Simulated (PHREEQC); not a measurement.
Part of a PHREEQC output (ion-association model, phreeqc.dat) (species under 1e-09 mol/kgw left out):

```
Initial solution 1.

-----------------------------Solution composition------------------------------

	Elements           Molality       Moles

	C(4)              3.500e-03   3.500e-03
	Cl                9.800e-04   9.800e-04
	F                 2.866e-01   2.866e-01
	N(-3)             1.400e-01   1.400e-01
	P                 2.500e-03   2.500e-03
	Si                1.100e-03   1.100e-03

----------------------------Description of solution----------------------------

                                       pH  =   2.992      Charge balance
                                       pe  =   4.000
    Specific Conductance (µS/cm,  25°C)  = 13239
                        Density (g/cm³)  =   1.00069
                               Volume (L)  =   1.00788
                        Activity of water  =   0.993
                 Ionic strength (mol/kgw)  =   1.424e-01
                       Mass of water (kg)  =   1.000e+00
                 Total alkalinity (eq/kg)  =  -1.501e-01
                       Total CO2 (mol/kg)  =   3.500e-03
                       Temperature (°C)  =  25.00
                  Electrical balance (eq)  =   1.069e-15
 Percent error, 100*(Cat-|An|)/(Cat+|An|)  =   0.00
                               Iterations  =  12
                                  Total H  = 1.117231e+02
                                  Total O  = 5.552322e+01

----------------------------Distribution of species----------------------------

                                               Log       Log       Log    mole V
   Species          Molality    Activity  Molality  Activity     Gamma  cm³/mol

   H+              1.257e-03   1.019e-03    -2.901    -2.992    -0.091      0.00
   H2O             5.551e+01   9.934e-01     1.744    -0.003     0.000     18.07
C(4)          3.500e-03
   CO2             3.497e-03   3.614e-03    -2.456    -2.442     0.014     34.43
   HCO3-           2.043e-06   1.566e-06    -5.690    -5.805    -0.115     25.34
   (CO2)2          2.320e-07   2.397e-07    -6.634    -6.620     0.014     68.87
Cl            9.800e-04
   Cl-             9.800e-04   7.260e-04    -3.009    -3.139    -0.130     18.39
F             2.866e-01
   HF              1.052e-01   1.087e-01    -0.978    -0.964     0.014     12.50
   F-              9.689e-02   7.113e-02    -1.014    -1.148    -0.134     -0.99
   HF2-            3.894e-02   2.968e-02    -1.410    -1.528    -0.118     22.39
   SiF6-2          1.100e-03   3.683e-04    -2.959    -3.434    -0.475     43.88
N(-3)         1.400e-01
   NH4+            1.400e-01   9.982e-02    -0.854    -1.001    -0.147     18.21
   NH3             5.400e-08   5.580e-08    -7.268    -7.253     0.014     24.42
P             2.500e-03
   H2PO4-          2.249e-03   1.725e-03    -2.648    -2.763    -0.115     33.69
   H3PO4           2.505e-04   2.589e-04    -3.601    -3.587     0.014     47.41
   HPO4-2          3.138e-07   1.051e-07    -6.503    -6.979    -0.475      8.01
Si            1.100e-03
   SiF6-2          1.100e-03   3.683e-04    -2.959    -3.434    -0.475     43.88

------------------------------Saturation indices-------------------------------

  Phase               SI** log IAP   log K(298 K,   1 atm)

  Chalcedony      -11.21    -14.77   -3.55  SiO2
  CO2(g)           -0.97     -2.44   -1.47  CO2
  H2(g)           -14.03    -17.13   -3.10  H2
  H2O(g)           -1.51     -0.00    1.50  H2O
  NH3(g)           -9.05     -7.25    1.80  NH3
  O2(g)           -55.23    -58.12   -2.89  O2
  Quartz          -10.78    -14.77   -3.98  SiO2
  SiO2(a)         -12.05    -14.77   -2.71  SiO2

**For a gas, SI = log10(fugacity). Fugacity = pressure * phi / 1 atm.
  For ideal gases, phi = 1.
```

Task: What share of the P does its main species hold, and what mean charge does dissolved P carry?

Result: H2PO4- holds 90 % of the P; over all its species the charge per P is -0.90.

No solid was allowed to form. SiF6-2 is the database's only silicon fluoride. Rows of some solids may be left out of the saturation table. The pe isn't typed and stays at its default of 4, so the indices of metals, sulfur and redox gases mean little. The printed conductance leaves out ions that have no diffusion coefficient in the database.
